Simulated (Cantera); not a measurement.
A perfectly stirred reactor is fed with 3.23 % C2H4, 15.9 % O2, 80.9 % N2, equivalence ratio 0.61, at 101000 Pa; it is adiabatic with a 650 K inlet, and is followed from long to short residence time, starting on the burning branch (τ in s: 0.033, 0.016, 0.0074, 0.0035, 0.0017, 0.0008, 0.00038, 0.00018, 8.7e-05, 4.1e-05).

Model: GRI-Mech 3.0 (53 species, 325 reactions), integrated in Cantera. GRI-Mech 3.0 was tuned for natural gas; its chemistry of ethylene as a main component is partial and can be far from experiment.

x: mole fraction; the columns are a selection and need not sum to one.

| τ (s) | T (K) | x C2H4 | x O2 | x CH3 | x C2H | x CH4 |
|---|---|---|---|---|---|---|
| 0.033 | 1818 | 7.23e-6 | 0.0621 | 5.65e-7 | 4.49e-9 | 7.99e-8 |
| 0.016 | 1808 | (withheld) | 0.0623 | (withheld) | (withheld) | (withheld) |
| 0.0074 | 1791 | 1.67e-5 | 0.0626 | 1.56e-6 | 9.26e-9 | 1.83e-7 |
| 0.0035 | 1767 | (withheld) | 0.0632 | (withheld) | (withheld) | (withheld) |
| 0.0017 | 1736 | 4.05e-5 | 0.0640 | 4.20e-6 | 1.72e-8 | 6.08e-7 |
| 0.00080 | 1693 | 6.89e-5 | 0.0655 | 7.23e-6 | 2.31e-8 | 1.38e-6 |
| 0.00038 | 1638 | 0.000128 | 0.0679 | 1.32e-5 | 3.09e-8 | 3.68e-6 |
| 0.00018 | 1567 | 0.000288 | 0.0724 | 2.77e-5 | 4.29e-8 | 1.26e-5 |
| 8.7e-5 | 1441 | 0.00128 | 0.0843 | 9.99e-5 | 6.79e-8 | 0.000101 |
| 4.1e-5 | 650 | 0.0323 | 0.159 | <1e-12 | <1e-12 | <1e-12 |

### Question
Fill in the missing entries.

### Answer

- 0.016, x C2H4: 1.08e-5
- 0.016, x CH3: 9.31e-7
- 0.016, x C2H: 6.46e-9
- 0.016, x CH4: 1.16e-7
- 0.0035, x C2H4: 2.58e-5
- 0.0035, x CH3: 2.57e-6
- 0.0035, x C2H: 1.28e-8
- 0.0035, x CH4: 3.17e-7
